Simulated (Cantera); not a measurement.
## Chemical vapour transport: Si + H2O + H2

Charge: 1 mol Si, 0.04 mol H2O, 5.5 mol H2.

Method: chemical equilibrium by Gibbs-energy minimisation in Cantera with the NASA 1993 tables (ideal gas, pure condensed phases). Candidate condensed phases: H2O, Si, SiO2; 18 gas species. Mutual solubility and eutectic melting of coexisting phases are not modelled. The tables hold silica as quartz up to 1696 K and as liquid above; real silica turns to tridymite and cristobalite and melts near 1996 K. Gases not in the tables: Si(OH)4. Kinetics and transport are ignored.

Map the stable condensed phases over T = 1373, 1398, 1423, 1448, 1473, 1498, 1523, 1548, 1573, 1598 K and P in Pa = 1000, 3200, 10000, 32000, 100000, 320000, 1000000.


```
T in K \ P in Pa
            1000    3200   10000   32000  100000  320000 1000000
   1598        A       A       A       A       B       B       B
   1573        A       A       A       B       B       B       B
   1548        A       A       A       B       B       B       B
   1523        A       A       A       B       B       B       B
   1498        A       A       B       B       B       B       B
   1473        A       A       B       B       B       B       B
   1448        A       B       B       B       B       B       B
   1423        A       B       B       B       B       B       B
   1398        B       B       B       B       B       B       B
   1373        B       B       B       B       B       B       B
```
A: Si; B: Si + SiO2.
